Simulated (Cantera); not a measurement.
Charge: 1 mol SiC, 0.038 mol O2, 1.6 mol N2, at 200000 Pa.

Cantera equilibrium calculation (NASA polynomials, part measured and part estimated; ideal gas, pure solids and liquids). Candidate condensed phases: C, Si, SiC, SiO2, Si2N2O, Si3N4; 34 gas species. N2 is the only nitrogen source here; it is nearly inert below about 1500 K, so the nitride shown seldom forms there in practice. Mutual solubility and eutectic melting of coexisting phases are not modelled. Kinetics and transport are ignored. All values below are at 827 °C.

Base state: N2 1.00 (mole fractions); condensed: C(graphite) + Si2N2O(s) + Si3N4(s).

### Question
What changes in the equilibrium state with this change: 0.014 mol CH4 added?

### Answer
```tsv
species	before	after
N2	1.00	0.972
H2	0	0.0283
CH4	0	5.73e-5
C(graphite), mol	1.00	1.01
Si2N2O(s), mol	0.0760	0.0760
Si3N4(s), mol	0.283	0.283
```
Further candidate phases: C6H6, C7H8, C8H18, H2O.
